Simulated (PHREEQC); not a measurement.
TMAH is added in steps, without added water, to 1 kg of water holding 0.14 mol CuSO4, 3.2e-05 mol HBF4 and 0.039 mol NaCl, at 20 °C. Oxygen is held at 0.21 atm. CO2 from the air is kept out. No solid was allowed to form.

Base run: PHREEQC, ion-association model, wateq4f.dat. Each further column changes one thing. The table gives pH.

| TMAH added (mol) | base | diluted 2-fold with water | HBF4 replaced by H2SiF6 at the same molality | HBF4 replaced by NaBF4 at the same molality | solids may form |
|---|---|---|---|---|---|
| 0 | 4.32 | (withheld) | 4.22 | 4.38 | 3.78 |
| 0.01875 | 5.77 | (withheld) | 5.76 | 5.77 | 3.81 |
| 0.0375 | 6.01 | 6.42 | 6.01 | 6.01 | 3.85 |
| 0.075 | 6.38 | 7.43 | 6.38 | 6.38 | 3.95 |
| 0.09375 | 6.58 | 7.91 | 6.58 | 6.58 | 4.01 |
| 0.1125 | 6.83 | 8.25 | 6.83 | 6.83 | 4.08 |
| 0.1313 | 7.16 | 8.65 | 7.15 | 7.16 | 4.18 |
| 0.1688 | 7.85 | 12.12 | 7.85 | 7.85 | 4.55 |
| 0.1875 | 8.08 | (withheld) | 8.08 | 8.08 | 5.61 |
| 0.2062 | 8.26 | 12.43 | 8.26 | 8.26 | 5.62 |
| 0.225 | 8.43 | 12.53 | 8.43 | 8.43 | (withheld) |
| 0.2625 | 8.83 | 12.69 | 8.83 | 8.83 | (withheld) |
| 0.2812 | 10.67 | 12.76 | 10.64 | 10.68 | 11.02 |
| 0.3 | 11.82 | 12.83 | 11.82 | 11.82 | 12.28 |

**Question.** Complete the blanks.

**Answer.** 
- 0, diluted 2-fold with water: 4.46
- 0.01875, diluted 2-fold with water: 6.05
- 0.1875, diluted 2-fold with water: 12.31
- 0.225, solids may form: 9.20
- 0.2625, solids may form: 9.22

In at least one series the solution becomes supersaturated in solids that the run did not let form, among them Cu(OH)2, Brochantite, Antlerite, Atacamite. (CH3)4N+ isn't in the database: it is added as a free cation with an ion size of 4 Å. Real BF4- forms and hydrolyses slowly; the run takes it at equilibrium. The database's constant for dissolved Cu(OH)2 is higher than later reviews accept. SiF6-2 is the database's only silicon fluoride. Solids allowed in the column 'solids may form': Cu(OH)2, Brochantite, Antlerite, Atacamite, Halite, Mirabilite, Chalcanthite, CuF2:2H2O.
